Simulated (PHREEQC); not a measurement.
Make-up at 25 °C: 0.21 mol NaH2PO4, 7.9e-05 mol Na2B4O7 and 0.16 mol KCl per kg of water. It is in equilibrium with CO2 at log p = 0 (atm). Otherwise closed; pH follows from the charge balance.

Equilibrium calculation in PHREEQC: ion-association model, phreeqc.dat.

```
quantity                    before     after
------------------------  --------  --------
pH                            4.28      4.33
ionic strength (mol/kgw)     0.371     0.371
H3PO4 (mol/kgw)            0.00105   0.00122
HPO4-2 (mol/kgw)          0.000729  0.000966
HCO3- (mol/kgw)           0.000399  0.000301
NaHPO4- (mol/kgw)          7.29e-5   9.08e-5
SI of Sylvite (KCl)          -2.84     -2.97
SI of Halite (NaCl)          -3.36     -3.39
```

Problem. Name the change that produced these shifts.
(A) temperature from 25 to 50 °C
(B) Na2B4O7 from 7.9e-05 to 0.000395 mol/kgw
(C) diluted 2-fold with water
(D) KCl from 0.16 to 0.08 mol/kgw
(E) KCl from 0.16 to 0.32 mol/kgw

Solution. A, temperature from 25 to 50 °C

No solid was allowed to form. At this temperature some constants are extrapolated from 25 °C, and those without enthalpy data are left unchanged.
